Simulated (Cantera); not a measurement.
A perfectly stirred reactor is fed with C₂H₄ : O₂ : N₂ = 0.006 : 0.0067 : 1 (molar parts), equivalence ratio 2.7, at 1.00 atm; it is held at 1173 K, and followed from long to short residence time.

Computed with Cantera and GRI-Mech 3.0 (53 species, 325 reactions). GRI-Mech 3.0 was tuned for natural gas; its chemistry of ethylene as a main component is partial and can be far from experiment.

Problem. What does this change do: temperature 1173 to 1223 K?

Solution. 
| quantity | before | after |
|---|---|---|
| x(C₂H₄) at τ = 0.530 s | 0.000887 | 0.000570 |
| x(O₂) at τ = 0.530 s | 0.000679 | 0.000528 |
| x(CH₂CO) at τ = 0.530 s | 4.53e-5 | 3.04e-5 |
| x(CH₂O) at τ = 0.530 s | 8.80e-6 | 4.52e-6 |
| x(H₂O) at τ = 0.530 s | 0.00334 | 0.00368 |
| x(C₂H₄) at τ = 9.20 ms | 0.00302 | 0.00240 |
| x(O₂) at τ = 9.20 ms | 0.00334 | 0.00277 |
| x(CH₂CO) at τ = 9.20 ms | 0.000214 | 0.000165 |
| x(CH₂O) at τ = 9.20 ms | 7.16e-5 | 4.47e-5 |
| x(H₂O) at τ = 9.20 ms | 0.00195 | 0.00228 |
